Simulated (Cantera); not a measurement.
Input (Python, Cantera) and output of one run.

```python
import numpy as np
import cantera as ct

gas_names = """
    Br Br2 H HBr H2 Si SiBr SiBr2 SiBr3 SiBr4 SiH SiHBr3 SiH2 SiH2Br2 SiH3 SiH3Br SiH4 Si2 Si3
""".split()
cond_names = """
    Br2(cr) Br2(L) Si(cr) Si(L)
""".split()


def load(file, names, dense=False):
    # The tables refer to 1 bar. Condensed volumes are neglected.
    table = {s.name: s for s in ct.Species.list_from_file(file)}
    out = []
    for n in names:
        d = dict(table[n].input_data)
        d["thermo"] = dict(d["thermo"], **{"reference-pressure": 1e5})
        if dense:
            d["equation-of-state"] = {"model": "constant-volume", "density": "1e6 g/cm^3"}
        out.append(ct.Species.from_dict(d))
    return out


gas = ct.Solution(thermo="ideal-gas", species=load("nasa_gas.yaml", gas_names))
cond = {s.name: ct.Solution(thermo="fixed-stoichiometry", species=[s], name=s.name)
        for s in load("nasa_condensed.yaml", cond_names, dense=True)}
atoms = {
    'Si': {'Si': 1},
    'HBr': {'H': 1, 'Br': 1},
}
top_T = {}  # K; cautious upper limits of use, not melting points


def equilibrate(T, P, feed):
    n = {}
    for name, mol in feed.items():
        for a, k in atoms[name].items():
            n[a] = n.get(a, 0.0) + k * mol
    gas.TPX = T, P, n
    mass = sum(n.values()) * gas.mean_molecular_weight
    gas.equilibrate("TP")
    valid = [c for c in cond.values() if c.min_temp <= T <= top_T.get(c.name, c.max_temp)]
    mix = ct.Mixture([(gas, mass / gas.mean_molecular_weight)] + [(c, 0.0) for c in valid])
    mix.T, mix.P = T, P
    mix.equilibrate("TP", solver="vcs", rtol=1e-11, max_steps=5000)
    return mix


results = []
feed = {'Si': 1, 'HBr': 3}  # mol
P = 35000  # Pa
for T in [450, 550, 650, 750, 850, 950, 1050, 1150, 1250]:
    mix = equilibrate(T, P, feed)
    results.append((T, P, feed, dict(zip(mix.species_names, mix.species_moles))))
    x = sorted(zip(gas.X, gas.species_names), reverse=True)
    print(f"T = {T:g} K  P = {P:g} Pa  gas = {mix.phase_moles(0):.4g} mol")
    print("   x: " + "  ".join(f"{s} {v:.3e}" for v, s in x if v > 1e-06))
    print("   condensed (mol): " + ("  ".join(f"{mix.phase(i).name} {mix.phase_moles(i):.4g}"
          for i in range(1, mix.n_phases) if mix.phase_moles(i) > 1e-12) or "none"))
```

Result:

```
T = 450 K  P = 35000 Pa  gas = 2.244 mol
   x: H2 6.629e-01  SiBr4 3.259e-01  SiHBr3 1.104e-02  SiH2Br2 1.695e-04  HBr 2.065e-06
   condensed (mol): Si(cr) 0.2436
T = 550 K  P = 35000 Pa  gas = 2.241 mol
   x: H2 6.613e-01  SiBr4 3.230e-01  SiHBr3 1.529e-02  SiH2Br2 3.316e-04  HBr 5.191e-05  SiH3Br 2.554e-06
   condensed (mol): Si(cr) 0.2411
T = 650 K  P = 35000 Pa  gas = 2.239 mol
   x: H2 6.598e-01  SiBr4 3.205e-01  SiHBr3 1.875e-02  SiH2Br2 5.070e-04  HBr 4.753e-04  SiH3Br 4.852e-06  SiBr3 1.365e-06
   condensed (mol): Si(cr) 0.2392
T = 750 K  P = 35000 Pa  gas = 2.239 mol
   x: H2 6.575e-01  SiBr4 3.180e-01  SiHBr3 2.149e-02  HBr 2.380e-03  SiH2Br2 6.764e-04  SiBr3 1.967e-05  SiH3Br 7.521e-06  SiBr2 3.903e-06
   condensed (mol): Si(cr) 0.2385
T = 850 K  P = 35000 Pa  gas = 2.241 mol
   x: H2 6.528e-01  SiBr4 3.145e-01  SiHBr3 2.358e-02  HBr 8.066e-03  SiH2Br2 8.282e-04  SiBr3 1.495e-04  SiBr2 6.809e-05  SiH3Br 1.027e-05
   condensed (mol): Si(cr) 0.2402
T = 950 K  P = 35000 Pa  gas = 2.248 mol
   x: H2 6.434e-01  SiBr4 3.084e-01  SiHBr3 2.497e-02  HBr 2.088e-02  SiH2Br2 9.525e-04  SiBr3 7.307e-04  SiBr2 6.387e-04  SiH3Br 1.283e-05
   condensed (mol): Si(cr) 0.2455
T = 1050 K  P = 35000 Pa  gas = 2.265 mol
   x: H2 6.262e-01  SiBr4 2.965e-01  HBr 4.431e-02  SiHBr3 2.547e-02  SiBr2 3.825e-03  SiBr3 2.580e-03  SiH2Br2 1.035e-03  SiH3Br 1.485e-05
   condensed (mol): Si(cr) 0.2537
T = 1150 K  P = 35000 Pa  gas = 2.304 mol
   x: H2 5.976e-01  SiBr4 2.731e-01  HBr 8.029e-02  SiHBr3 2.462e-02  SiBr2 1.622e-02  SiBr3 7.013e-03  SiH2Br2 1.054e-03  SiH3Br 1.594e-05  Br 7.373e-06
   condensed (mol): Si(cr) 0.2581
T = 1250 K  P = 35000 Pa  gas = 2.381 mol
   x: H2 5.548e-01  SiBr4 2.296e-01  HBr 1.264e-01  SiBr2 5.141e-02  SiHBr3 2.173e-02  SiBr3 1.496e-02  SiH2Br2 9.805e-04  Br 4.328e-05  SiH3Br 1.563e-05
   condensed (mol): Si(cr) 0.241
```

These are equilibrium values from Cantera (NASA tables, ideal gas, pure condensed phases), not measurements of a reactor. The tables' values for SiBr3 are old estimates; treat these amounts as uncertain.
